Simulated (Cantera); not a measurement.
**Premixed flame**

A freely propagating, adiabatic, planar premixed flame of 8.62 % CH4, 2.16 % H2, 21.8 % O2, 58.9 % N2, 8.53 % H2O, equivalence ratio 0.84, unburnt at 525 K and 1.00 atm; mixture-averaged transport, grid criteria slope 0.08 and curve 0.16, no radiation.

Computed with Cantera and GRI-Mech 3.0 (53 species, 325 reactions). Burning velocities carry a grid error of a few per cent, more on coarse grids.

```
z (mm)   T (K)  u (m/s)     x CH4     x H2    x O2   x H2O2    x CH2O    x C2H
-------  -----  -------  --------  -------  ------  -------  --------  -------
-0.928     525     1.25    0.0862   0.0216   0.218  1.07e-8   4.66e-8    <1e-8
-0.619     527     1.25    0.0861   0.0218   0.218  2.11e-7   1.35e-6    <1e-8
-0.464     532     1.26    0.0857   0.0220   0.218  9.72e-7   7.46e-6    <1e-8
-0.309     574     1.37    0.0833   0.0225   0.215  6.89e-6   7.76e-5    <1e-8
-0.155     926     2.23    0.0629   0.0236   0.187  2.73e-5  0.000799    <1e-8
-0.0773   1338     3.24    0.0360   0.0240   0.147  1.65e-5   0.00118    <1e-8
0         1728     4.22   0.00920   0.0218  0.0970  2.09e-6  0.000791  8.86e-8
0.0773    1897     4.64  0.000780   0.0164  0.0667  7.61e-7  0.000141  7.03e-8
0.155     1954     4.76   3.57e-5   0.0136  0.0557  5.89e-7   8.33e-6    <1e-8
0.309     2025     4.89   9.74e-8   0.0123  0.0493  4.81e-7   2.67e-8    <1e-8
0.619     2112     5.07     <1e-8   0.0105  0.0451  3.65e-7     <1e-8    <1e-8
1.24      2201     5.26     <1e-8  0.00772  0.0419  2.79e-7     <1e-8    <1e-8
2.47      2271     5.40     <1e-8  0.00520  0.0394  2.42e-7     <1e-8    <1e-8
```
x: mole fraction of selected species; z is measured from the peak of heat release.

| Item | Value |
|---|---|
| laminar burning velocity | 125 cm/s |
| thermal thickness | 0.309 mm |
| peak x(H2O2) | 2.76e-5 |
| peak x(CH2O) | 0.00118 |
| peak x(C2H) | 1.31e-7 |
| grid points | 149 |
